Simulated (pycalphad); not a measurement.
# Effect of Si content in Ti-Si

Computed with pycalphad from the COST 507 light-alloy database (1999), at 1 atm. The data set is of 1999 and partly superseded. Amounts are mole fractions of atoms. Kinetics are ignored, which matters at the lower temperatures.

```json
[
 {"alloy": "Ti-8.75Si (at.%)", "liquidus (K)": "1765", "first solid": "bcc", "solidus (K)": "1613", "phases at 720 K": "hcp 0.66, SITI3 0.34"},
 {"alloy": "Ti-26.25Si (at.%)", "liquidus (K)": "2186", "first solid": "SI3TI5", "solidus (K)": "1613", "phases at 720 K": "SITI3 0.90, SI3TI5 0.10"},
 {"alloy": "Ti-35Si (at.%)", "liquidus (K)": "2381", "first solid": "SI3TI5", "solidus (K)": "1613", "phases at 720 K": "SI3TI5 0.80, SITI3 0.20"},
 {"alloy": "Ti-70Si (at.%)", "liquidus (K)": "?", "first solid": "?", "solidus (K)": "?", "phases at 720 K": "?"}
]
```

Q: Fill in the missing entries.

A: 
- Ti-70Si (at.%), liquidus (K): 1746
- Ti-70Si (at.%), first solid: SI2TI
- Ti-70Si (at.%), solidus (K): 1604
- Ti-70Si (at.%), phases at 720 K: SI2TI 0.90, diamond (Si) 0.10

Database names, with the compositions (at.%) that they take in these runs: SI3TI5: Ti 62-64 Si 36-38; SITI3: Ti 75 Si 25; SI2TI: Si 67 Ti 33.
